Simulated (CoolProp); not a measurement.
A single-stage vapour-compression cycle with the fluid: evaporating at 292.15 K (dew point), condensing at 362.15 K (bubble point), superheat 2 K, subcooling 0 K, compressor efficiency 0.85, no pressure losses. The same conditions are run with several fluids, on thermodynamics alone (safety and materials aside).

Model: reference Helmholtz-energy equation of state of each fluid (cyclopentane: Gedanitz 2015; 1-butene: Lemmon 2005; R123: Younglove 1994; R365MFC: Lemmon 2016; n-perfluoropentane: Gao 2022), in CoolProp.

**Question.** Rank cyclopentane, 1-butene, R123, R365MFC, n-perfluoropentane by cooling COP, highest first.

**Answer.** cyclopentane (2.77), R123 (2.50), 1-butene (2.29), R365MFC (2.26), n-perfluoropentane (1.01)

```json
[
 {"fluid": "cyclopentane", "pressure ratio": "9.58", "discharge temperature (K)": "373.3", "refrigerating effect (kJ/kg)": "276", "volumetric capacity (kJ/m³)": "267"},
 {"fluid": "1-butene", "pressure ratio": "5.83", "discharge temperature (K)": "366.0", "refrigerating effect (kJ/kg)": "195", "volumetric capacity (kJ/m³)": "1190"},
 {"fluid": "R123", "pressure ratio": "8.38", "discharge temperature (K)": "363.0", "refrigerating effect (kJ/kg)": "101", "volumetric capacity (kJ/m³)": "475"},
 {"fluid": "R365MFC", "pressure ratio": "10.1", "discharge temperature (K)": "362.1", "refrigerating effect (kJ/kg)": "99.0", "volumetric capacity (kJ/m³)": "272"},
 {"fluid": "n-perfluoropentane", "pressure ratio": "8.72", "discharge temperature (K)": "362.1", "refrigerating effect (kJ/kg)": "17.5", "volumetric capacity (kJ/m³)": "147"}
]
```

The compression ends wet for: R365MFC; n-perfluoropentane.
